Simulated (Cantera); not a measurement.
A perfectly stirred reactor is fed with C2H6 : O2 : N2 = 0.0055 : 0.003 : 1 (molar parts), equivalence ratio 6.4, at 5.92 atm; it is held at 1548 K, and followed from long to short residence time.

Cantera simulation using GRI-Mech 3.0 (53 species, 325 reactions); the numbers are that mechanism's predictions, not measurements. GRI-Mech 3.0 stops at C3 and has no aromatics, soot or wall deposition, so with more carbon than oxygen in the feed, carbon stays in small species such as C2H2 where larger ones or solid carbon would form.

What does this change do: temperature 1548 to 1325 K?


| quantity | before | after |
|---|---|---|
| x(C2H6) at τ = 12.0 s | 5.21e-7 | 9.56e-6 |
| x(O2) at τ = 12.0 s | 4.32e-6 | 3.40e-5 |
| x(CO) at τ = 12.0 s | 0.00367 | 0.00312 |
| x(CH2CO) at τ = 12.0 s | 2.22e-7 | 3.35e-6 |
| x(C2H2) at τ = 12.0 s | 0.00291 | 0.00221 |
| x(C2H6) at τ = 0.140 s | 2.14e-5 | 0.000110 |
| x(O2) at τ = 0.140 s | 0.000170 | 0.000259 |
| x(CO) at τ = 0.140 s | 0.00243 | 0.00314 |
| x(CH2CO) at τ = 0.140 s | 6.05e-6 | 3.88e-5 |
| x(C2H2) at τ = 0.140 s | 0.00281 | 0.00217 |

What does this change do: temperature 1548 to 1575 K?


| quantity | before | after |
|---|---|---|
| x(C2H6) at τ = 12.0 s | 5.21e-7 | 3.52e-7 |
| x(O2) at τ = 12.0 s | 4.32e-6 | 3.04e-6 |
| x(CO) at τ = 12.0 s | 0.00367 | 0.00398 |
| x(CH2CO) at τ = 12.0 s | 2.22e-7 | 1.73e-7 |
| x(C2H2) at τ = 12.0 s | 0.00291 | 0.00286 |
| x(C2H6) at τ = 0.140 s | 2.14e-5 | 1.63e-5 |
| x(O2) at τ = 0.140 s | 0.000170 | 0.000144 |
| x(CO) at τ = 0.140 s | 0.00243 | 0.00243 |
| x(CH2CO) at τ = 0.140 s | 6.05e-6 | 4.67e-6 |
| x(C2H2) at τ = 0.140 s | 0.00281 | 0.00286 |
